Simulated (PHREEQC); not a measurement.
PHREEQC input (ion-association model, wateq4f.dat):

```
SOLUTION 1
  temp 20
  units mmol/kgw
  pH 7 charge
  Cl 16.4
  Ba 8.2
  S(6) 0.072
  Na 0.068
  Mg 0.038
END
```

Output (species under 1e-08 mol/kgw left out):

```
Initial solution 1.

-----------------------------Solution composition------------------------------

	Elements           Molality       Moles

	Ba                8.200e-03   8.200e-03
	Cl                1.640e-02   1.640e-02
	Mg                3.800e-05   3.800e-05
	Na                6.800e-05   6.800e-05
	S(6)              7.200e-05   7.200e-05

----------------------------Description of solution----------------------------

                                       pH  =   7.072      Charge balance
                                       pe  =   4.000
                        Activity of water  =   1.000
                 Ionic strength (mol/kgw)  =   2.469e-02
                       Mass of water (kg)  =   1.000e+00
                 Total alkalinity (eq/kg)  =   6.823e-19
                       Temperature (°C)  =  20.00
                  Electrical balance (eq)  =  -1.263e-15
 Percent error, 100*(Cat-|An|)/(Cat+|An|)  =  -0.00
                               Iterations  =   4
                                  Total H  = 1.110124e+02
                                  Total O  = 5.550650e+01

----------------------------Distribution of species----------------------------

                                               Log       Log       Log    mole V
   Species          Molality    Activity  Molality  Activity     Gamma  cm³/mol

   H+              9.609e-08   8.479e-08    -7.017    -7.072    -0.054      0.00
   OH-             9.346e-08   8.004e-08    -7.029    -7.097    -0.067     (0)
   H2O             5.551e+01   9.996e-01     1.744    -0.000     0.000     18.05
Ba            8.200e-03
   Ba+2            8.160e-03   4.559e-03    -2.088    -2.341    -0.253     (0)
   BaSO4           4.019e-05   4.042e-05    -4.396    -4.393     0.002     (0)
Cl            1.640e-02
   Cl-             1.640e-02   1.406e-02    -1.785    -1.852    -0.067     (0)
Mg            3.800e-05
   Mg+2            3.792e-05   2.168e-05    -4.421    -4.664    -0.243     (0)
   MgSO4           7.842e-08   7.886e-08    -7.106    -7.103     0.002     (0)
Na            6.800e-05
   Na+             6.799e-05   5.867e-05    -4.168    -4.232    -0.064     (0)
S(6)          7.200e-05
   BaSO4           4.019e-05   4.042e-05    -4.396    -4.393     0.002     (0)
   SO4-2           3.173e-05   1.769e-05    -4.499    -4.752    -0.254     (0)
   MgSO4           7.842e-08   7.886e-08    -7.106    -7.103     0.002     (0)

------------------------------Saturation indices-------------------------------

  Phase               SI** log IAP   log K(293 K,   1 atm)

  Barite            2.96     -7.09  -10.05  BaSO4
  Brucite          -7.70      9.48   17.18  Mg(OH)2
  Epsomite         -7.24     -9.42   -2.18  MgSO4:7H2O
  H2(g)           -22.14    -25.27   -3.13  H2
  H2O(g)           -1.64     -0.00    1.64  H2O
  Halite           -7.65     -6.08    1.57  NaCl
  Mirabilite      -11.87    -13.22   -1.35  Na2SO4:10H2O
  O2(g)           -40.62    -43.48   -2.85  O2
  Thenardite      -13.04    -13.22   -0.17  Na2SO4

**For a gas, SI = log10(fugacity). Fugacity = pressure * phi / 1 atm.
  For ideal gases, phi = 1.
```

This is a speciation only: nothing precipitates in the calculation. Examples of supersaturated solids here: Barite. Others may be too. Rows of some solids may be left out of the saturation table. The pe isn't typed and stays at its default of 4, so the indices of metals, sulfur and redox gases mean little.
